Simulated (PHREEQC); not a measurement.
0.033 g of hydrous ferric oxide (600 m²/g; 0.2 weak and 0.005 strong sites per Fe, Dzombak-Morel constants, diffuse double layer) in 1 kg of water with 0.01 mol/kgw of an inert sodium salt and 0.011 mmol/kgw NaAsO2, at 25 °C; the pH is set by adding NaOH or the inert anion's acid. The system is closed to oxygen. The system is closed to CO2. No solid was allowed to form.

Computed with PHREEQC (ion-association model, wateq4f.dat).

```
pH     As sorbed (%)  surface charge σ (C/m²)  surface potential ψ (mV)
-----  -------------  -----------------------  ------------------------
3               64.9                    0.299                       199
3.67            82.1                    0.236                       189
4.33            88.5                    0.167                       172
5               91.1                    0.107                       149
5.67            92.1                    0.064                       123
6.33            92.5                    0.035                        93
7               92.6                    0.017                        60
7.67            92.4                    0.006                        24
8.33            91.6                   -0.003                       -12
9               87.7                   -0.013                       -48
9.67            73.3                   -0.028                       -83
10.33           42.3                   -0.054                      -114
11              13.4                   -0.099                      -142
```

Complexes and solids missing from the database can't appear. The oxide is taken as insoluble; below pH 4 it would dissolve.
